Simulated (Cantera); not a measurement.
Cantera with NASA thermochemical tables; ideal gases at 1 bar, condensed phases pure. Values are per mole of reaction as written; species without (g) are pure solids or liquids, kept so even where they would boil at 1 bar. VN, VO: taken at fixed stoichiometry.

Q: Between 300 and 2298 K, where is each reaction favourable under standard conditions?
- VN + O2(g) = NO(g) + VO

A: 
- VN + O2(g) = NO(g) + VO: ΔG° is -126 kJ at 300 K and -163 kJ at 2298 K; it stays negative (K > 1). ΔH° is -57 kJ and ΔS° 46 J/K at 2298 K.
